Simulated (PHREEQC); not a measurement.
# Brine: an equilibrium model

Dissolve 0.82 mol/kgw MgSO4 and 2.4 mol/kgw NaCl at 25 °C. Closed to the air; pH follows from the charge balance.

Equilibrium calculation in PHREEQC: Pitzer model, pitzer.dat.

Problem. Give the saturation index SI = log(IAP/K) of Thenardite (Na2SO4), Bischofite (MgCl2:6H2O), Halite (NaCl), Mirabilite (Na2SO4:10H2O), Hexahydrite (MgSO4:6H2O), before anything precipitates. Which could form?

Solution. Thenardite -1.00; Bischofite -4.86; Halite -1.06; Mirabilite -0.60; Hexahydrite -1.05. All of them are undersaturated.
